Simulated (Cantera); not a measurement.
Cantera run, input and output.

```python
import numpy as np
import cantera as ct

gas = ct.Solution("gri30.yaml")
gas.TPX = 773, 150000, {'C2H4': 1, 'O2': 5.56, 'N2': 20.9}
inlet = ct.Reservoir(gas, clone=True)
gas.equilibrate("HP")  # start burning
reactor = ct.IdealGasConstPressureReactor(gas, energy="on", clone=False)
exhaust = ct.Reservoir(gas, clone=True)
tau = [0.021, 0.0074, 0.0027, 0.00096, 0.00034, 0.00012, 4.5e-05, 1.6e-05, 5.8e-06][0]
for a, b in ((inlet, reactor), (reactor, exhaust)):
    ct.MassFlowController(a, b, mdot=lambda t: reactor.mass / tau)
net = ct.ReactorNet([reactor])
show = ['C2H4', 'O2', 'O', 'CH2CO', 'H2', 'CH2O']

rows = []
print(f"{'tau/s':>10s}{'T/K':>9s}" + "".join(f"{s:>11s}" for s in show))
for tau in [0.021, 0.0074, 0.0027, 0.00096, 0.00034, 0.00012, 4.5e-05, 1.6e-05, 5.8e-06]:
    net.initial_time = 0.0
    net.advance(30 * tau)
    before = gas.X
    net.advance(40 * tau)
    drift = np.max(np.abs(gas.X - before) / (gas.X + 1e-9))
    rows.append([gas.T, *gas[show].X, drift])
    print(f"{tau:10.3e}{gas.T:9.1f}" + "".join(f"{x:11.3e}" for x in gas[show].X))
```

It prints:

```
     tau/s      T/K       C2H4         O2          O      CH2CO         H2       CH2O
 2.100e-02   2045.8  5.080e-06  9.276e-02  6.897e-04  2.740e-06  2.341e-04  4.552e-07
 7.400e-03   2029.0  9.750e-06  9.292e-02  1.218e-03  6.200e-06  4.124e-04  1.011e-06
 2.700e-03   2000.8  1.778e-05  9.325e-02  2.133e-03  1.277e-05  7.178e-04  2.146e-06
 9.600e-04   1955.2  3.365e-05  9.399e-02  3.604e-03  2.538e-05  1.207e-03  4.633e-06
 3.400e-04   1888.5  6.893e-05  9.555e-02  5.524e-03  4.948e-05  1.872e-03  1.029e-05
 1.200e-04   1797.9  1.657e-04  9.906e-02  7.135e-03  1.021e-04  2.646e-03  2.510e-05
 4.500e-05   1684.8  5.198e-04  1.071e-01  6.440e-03  2.503e-04  3.611e-03  7.293e-05
 1.600e-05    773.0  3.642e-02  2.025e-01  6.916e-23  2.467e-17  8.699e-17  2.751e-17
 5.800e-06    773.0  3.642e-02  2.025e-01  5.363e-25  2.565e-20  7.915e-18  2.862e-20
```

Cantera simulation using GRI-Mech 3.0 (53 species, 325 reactions); the numbers are that mechanism's predictions, not measurements. GRI-Mech 3.0 was tuned for natural gas; its chemistry of ethylene as a main component is partial and can be far from experiment.
